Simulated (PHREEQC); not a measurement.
PHREEQC input (ion-association model, wateq4f.dat):

```
SOLUTION_SPECIES
  PO4-3 + 3H+ = H3PO4  # constants of phreeqc.dat
    -log_k 21.721
    -delta_h -10.1 kJ
SOLUTION 1
  temp 71
  units mol/kgw
  pH 7 charge
  F 0.5529
  N(-3) 0.0029
  Si 9.8e-05
  P 0.11
END
```

Output (species under 1e-10 mol/kgw left out):

```
Initial solution 1.

-----------------------------Solution composition------------------------------

	Elements           Molality       Moles

	F                 5.529e-01   5.529e-01
	N(-3)             2.900e-03   2.900e-03
	P                 1.100e-01   1.100e-01
	Si                9.800e-05   9.800e-05

----------------------------Description of solution----------------------------

                                       pH  =   1.594      Charge balance
                                       pe  =   4.000
                        Activity of water  =   0.989
                 Ionic strength (mol/kgw)  =   3.259e-02
                       Mass of water (kg)  =   1.000e+00
                 Total alkalinity (eq/kg)  =  -6.600e-01
                       Temperature (°C)  =  71.00
                  Electrical balance (eq)  =  -6.439e-16
 Percent error, 100*(Cat-|An|)/(Cat+|An|)  =  -0.00
                               Iterations  =  18
                                  Total H  = 1.119036e+02
                                  Total O  = 5.594622e+01

----------------------------Distribution of species----------------------------

                                               Log       Log       Log    mole V
   Species          Molality    Activity  Molality  Activity     Gamma  cm³/mol

   H+              2.960e-02   2.546e-02    -1.529    -1.594    -0.065      0.00
   H2O             5.551e+01   9.895e-01     1.744    -0.005     0.000     18.44
F             5.529e-01
   HF              3.938e-01   3.968e-01    -0.405    -0.401     0.003     (0)
   H2F2            6.778e-02   6.829e-02    -1.169    -1.166     0.003     (0)
   HF2-            8.902e-03   7.349e-03    -2.051    -2.134    -0.083     (0)
   F-              5.135e-03   4.239e-03    -2.289    -2.373    -0.083     (0)
   SiF6-2          9.800e-05   4.802e-05    -4.009    -4.319    -0.310     (0)
N(-3)         2.900e-03
   NH4+            2.900e-03   2.412e-03    -2.538    -2.618    -0.080     (0)
   NH3             8.853e-10   8.853e-10    -9.053    -9.053     0.000     (0)
P             1.100e-01
   H3PO4           9.174e-02   9.243e-02    -1.037    -1.034     0.003     (0)
   H2PO4-          1.826e-02   1.533e-02    -1.738    -1.814    -0.076     (0)
   HPO4-2          9.537e-08   4.673e-08    -7.021    -7.330    -0.310     (0)
Si            9.800e-05
   SiF6-2          9.800e-05   4.802e-05    -4.009    -4.319    -0.310     (0)

------------------------------Saturation indices-------------------------------

  Phase               SI** log IAP   log K(344 K,   1 atm)

  Chalcedony       -9.21    -12.30   -3.09  SiO2
  Cristobalite     -9.25    -12.30   -3.05  SiO2
  H2(g)           -11.19    -14.51   -3.32  H2
  H2O(g)           -0.48     -0.00    0.48  H2O
  NH3(g)          -10.02     -9.05    0.97  NH3
  O2(g)           -47.42    -50.51   -3.09  O2
  Quartz           -8.91    -12.30   -3.39  SiO2
  Silicagel        -9.72    -12.30   -2.58  SiO2
  SiO2(a)          -9.92    -12.30   -2.38  SiO2

**For a gas, SI = log10(fugacity). Fugacity = pressure * phi / 1 atm.
  For ideal gases, phi = 1.
```

This is a speciation only: nothing precipitates in the calculation. Species that the database lacks are ignored. wateq4f.dat counts part of the HF as a dimer, H2F2, which phreeqc.dat doesn't know; its constant is uncertain. H3PO4, which wateq4f.dat lacks, is added to it with the constant of phreeqc.dat. At this temperature some constants are extrapolated from 25 °C, and those without enthalpy data are left unchanged. SiF6-2 is the database's only silicon fluoride. Rows of some solids may be left out of the saturation table. The pe isn't typed and stays at its default of 4, so the indices of metals, sulfur and redox gases mean little. Solids whose constants lack an enthalpy keep their 25 °C log K in the table.
